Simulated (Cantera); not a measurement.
A Cantera script and what it prints.

```python
import numpy as np
import cantera as ct

gas_names = [...]  # 139 gases of nasa_gas.yaml made of C, H, N, O, Ti
cond_names = """
    C(gr) C6H6(L) C7H8(L) C8H18(L),n-octa H2O(s) H2O(L) Ti(a) Ti(b) Ti(L) TiC(s) TiC(L) TiN(s) TiN(L)
    TiO(a) TiO(b) TiO(L) TiO2(ru) TiO2(L) Ti2O3(a) Ti2O3(b) Ti2O3(L) Ti3O5(a) Ti3O5(b) Ti3O5(L) Ti4O7(s)
    Ti4O7(L)
""".split()


# ... load() reads the species with a 1 bar reference pressure and builds the phases ...
atoms = {
    'TiO2': {'Ti': 1, 'O': 2},
    'CH4': {'C': 1, 'H': 4},
    'N2': {'N': 2},
}
top_T = {'C(gr)': 4500}  # K; cautious upper limits of use, not melting points


# ... equilibrate(T, P, feed) seeds the gas with the atoms and calls Mixture.equilibrate('TP', solver="vcs", rtol=1e-11, max_steps=5000) ...
results = []
feed = {'TiO2': 1, 'CH4': 0.45, 'N2': 0.86}  # mol
T = 1348  # K
P = 95000  # Pa
mix = equilibrate(T, P, feed)
results.append((T, P, feed, dict(zip(mix.species_names, mix.species_moles))))
print(gas.report(threshold=1e-06))
for i in range(1, mix.n_phases):
    print(f"{mix.phase(i).name:16s} {mix.phase_moles(i):12.5e} mol")
```

Output:

```
       temperature   1348 K
          pressure   95000 Pa
           density   0.14374 kg/m^3
  mean mol. weight   16.958 kg/kmol
   phase of matter   gas

                          1 kg             1 kmol
                     ---------------   ---------------
          enthalpy        7.0367e+05        1.1933e+07  J
   internal energy             42741         7.248e+05  J
           entropy             13091        2.2199e+05  J/K
    Gibbs function       -1.6943e+07       -2.8731e+08  J
 heat capacity c_p            1964.2             33309  J/K
 heat capacity c_v            1473.9             24994  J/K

                      mass frac. Y      mole frac. X     chem. pot. / RT
                     ---------------   ---------------   ---------------
               CH4        0.00094557        0.00099949           -40.406
                CO            0.3048           0.18453           -38.041
               CO2        0.00025026        9.6432e-05           -74.085
                 H        9.1949e-08        1.5469e-06           -9.6024
               HCN        0.00020743        0.00013015           -24.941
               HNC        2.0218e-06        1.2686e-06           -24.941
                H2          0.050485           0.42466           -19.205
               H2O        0.00046135        0.00043428           -55.249
               NH3        1.6976e-05        1.6903e-05            -42.15
                N2           0.64283           0.38913           -26.685
     [ +129 minor]        1.6938e-06        1.0435e-06

C(gr)             5.86374e-02 mol
Ti(b)             0.00000e+00 mol
TiC(s)            0.00000e+00 mol
TiN(s)            8.00537e-02 mol
TiO(b)            0.00000e+00 mol
TiO2(ru)          0.00000e+00 mol
Ti2O3(b)          0.00000e+00 mol
Ti3O5(b)          0.00000e+00 mol
Ti4O7(s)          2.29987e-01 mol
```

Equilibrium computed with Cantera from the NASA thermochemical tables; the gas is ideal and each condensed phase is pure. Mutual solubility and eutectic melting of coexisting phases are not modelled. TiN: taken at fixed stoichiometry. Condensed phases not in the tables: Magnéli phases beyond Ti4O7.
